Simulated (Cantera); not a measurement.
A freely propagating, adiabatic, planar premixed flame of 7.38 % C2H4, 20.1 % O2, 72.5 % N2, equivalence ratio 1.1, unburnt at 525 K and 1.01 bar; mixture-averaged transport, grid criteria slope 0.08 and curve 0.16, no radiation.

Computed with Cantera and GRI-Mech 3.0 (53 species, 325 reactions). GRI-Mech 3.0 was tuned for natural gas; its chemistry of ethylene as a main component is partial and can be far from experiment. Burning velocities carry a grid error of a few per cent, more on coarse grids.

x: mole fraction of selected species; z is measured from the peak of heat release.

```csv
z (mm),T (K),u (m/s),x C2H4,x O2,x HCN,x CH3,x C2H6,x H2O
-0.654,525,2.29,0.0738,0.201,<1e-8,<1e-8,<1e-8,1.62e-6
-0.436,525,2.29,0.0737,0.201,<1e-8,2.96e-8,1.96e-8,2.54e-5
-0.327,526,2.30,0.0736,0.201,<1e-8,1.73e-7,1.97e-7,0.000150
-0.218,537,2.36,0.0732,0.200,<1e-8,1.42e-6,3.57e-6,0.00127
-0.109,784,3.50,0.0638,0.179,2.04e-7,0.000196,0.000230,0.0197
-0.0545,[?],5.64,[?],[?],[?],[?],[?],[?]
0,1683,7.85,0.0129,0.0889,3.62e-6,0.00135,6.11e-5,0.0825
0.0545,1946,9.17,0.00158,0.0547,6.50e-6,0.000571,1.93e-6,0.102
0.109,2037,9.60,8.07e-5,0.0373,5.20e-6,8.67e-5,1.64e-8,0.109
0.218,2083,9.77,8.23e-8,0.0259,1.18e-6,6.13e-7,<1e-8,0.110
0.436,2132,9.93,<1e-8,0.0210,5.47e-8,<1e-8,<1e-8,0.107
0.873,2194,10.2,<1e-8,0.0185,<1e-8,<1e-8,<1e-8,0.109
1.75,2273,10.5,<1e-8,[?],<1e-8,<1e-8,<1e-8,0.114
```

Question: What belongs in the gaps?

Answer: 
- -0.0545, T (K): 1236
- -0.0545, x C2H4: 0.0404
- -0.0545, x O2: 0.138
- -0.0545, x HCN: 1.09e-6
- -0.0545, x CH3: 0.000980
- -0.0545, x C2H6: 0.000325
- -0.0545, x H2O: 0.0507
- 1.75, x O2: 0.0162
